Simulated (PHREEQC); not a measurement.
A solution holds 0.087 mol/kgw CuCl2, 0.24 mol/kgw HNO3 and 0.11 mol/kgw FeCl3, at 25 °C. Closed to the air; pH follows from the charge balance.

Model: ion-association model, wateq4f.dat, run in PHREEQC.

Q: Give the saturation index SI = log(IAP/K) of Fe(OH)3(a) (Fe(OH)3), Hematite (Fe2O3), Goethite (FeOOH), before anything precipitates. Which could form?

A: Fe(OH)3(a) -5.44; Hematite +2.94; Goethite +0.46. Supersaturated: Hematite, Goethite. (pH 0.74.)

Ionic strength above about 0.7 mol/kgw puts this run outside the model's range.
